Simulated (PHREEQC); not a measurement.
0.48 mol of Quartz (SiO2) reacts with 1 kg of water holding 66 mmol/kgw KCl at 25 °C by the database's rate law, with 0.45 m² per mol, salt factor 1. Oxygen is held at 0.21 atm. No CO2 enters from the air. Nothing may precipitate in this run.

Model: ion-association model, phreeqc.dat, run in PHREEQC.

**Question.** Predict SI of Quartz at time (s) = 5620000, 9380000, 1.69e7, 2.25e7, 2.81e7.

**Answer.** 
```
time (s)  SI of Quartz
--------  ------------
5620000          -3.62
9380000          -3.40
1.69e7           -3.14
2.25e7           -3.02
2.81e7           -2.92
```

Species that the database lacks are ignored.
